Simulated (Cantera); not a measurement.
Cantera run:

```python
import numpy as np
import cantera as ct

gas_names = """
    H OH
""".split()
cond_names = """
    Nb2O5(s) Nb2O5(L) NbO(s) NbO(L)
""".split()


# ... load() reads the species with a 1 bar reference pressure and builds the phases ...
species = {s.name: s for s in load("nasa_gas.yaml", gas_names) + load("nasa_condensed.yaml", cond_names)}
# Each term lists the table entries of one substance; the one whose range holds T is used.
reactions = {
    '3 H(g) + Nb2O5 = 2 NbO + 3 OH(g)':
        [(-3, ['H']), (-1, ['Nb2O5(s)', 'Nb2O5(L)']), (2, ['NbO(s)', 'NbO(L)']), (3, ['OH'])],
}


def pick(names, T):
    return next(species[n] for n in names if species[n].thermo.min_temp <= T <= species[n].thermo.max_temp)


results = []
for label, terms in reactions.items():
    print(label)
    print("     T/K   dH/kJ  dS/(J/K)   dG/kJ   log10 K")
    for T in [300, 1925, 2025, 2125, 2225, 2325, 2425, 2525]:
        used = [(nu, pick(names, T)) for nu, names in terms]
        dH = sum(nu * s.thermo.h(T) for nu, s in used) / 1e6
        dS = sum(nu * s.thermo.s(T) for nu, s in used) / 1e3
        dG = dH - T * dS / 1e3
        logK = -dG * 1e6 / (ct.gas_constant * T * np.log(10))
        results.append((label, T, dH, dS, dG, logK, [s.name for _, s in used]))
        print(f"{T:8g} {dH:8.1f} {dS:8.1f} {dG:8.1f} {logK:8.2f}")
```

It prints:

```
3 H(g) + Nb2O5 = 2 NbO + 3 OH(g)
     T/K   dH/kJ  dS/(J/K)   dG/kJ   log10 K
     300    524.2    161.6    475.8   -82.83
    1925    353.8     32.2    291.8    -7.92
    2025    345.8     28.2    288.8    -7.45
    2125    338.1     24.4    286.2    -7.03
    2225    501.3     98.2    282.7    -6.64
    2325    494.1     95.0    273.1    -6.14
    2425    486.9     92.0    263.7    -5.68
    2525    479.8     89.1    254.7    -5.27
```

Source: NASA polynomial tables (part measured, part estimated), evaluated in Cantera. NbO: taken at fixed stoichiometry. Condensed species are held in their standard states even where they would react or evaporate.
